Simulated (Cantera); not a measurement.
An isothermal, constant-pressure homogeneous reactor starts with 53.5 % CH4, 36.9 % CO2, 9.63 % H2, at 1900 K and 1.01 bar.

Computed with Cantera and GRI-Mech 3.0 (53 species, 325 reactions).

One state of this run: x CH4 = 0.0865; x CO2 = 0.138; x H2 = 0.389; x H2O2 = 6.23e-12; x H = 0.000422; x CH2O = 1.32e-5; x HCO = 1.32e-7. x: mole fraction; the columns are a selection and need not sum to one.

Question: Which value of t (s) does it belong to?
A) 0.116
B) 0.00335
C) 0.00165
D) 0.235

Answer: C, 0.00165
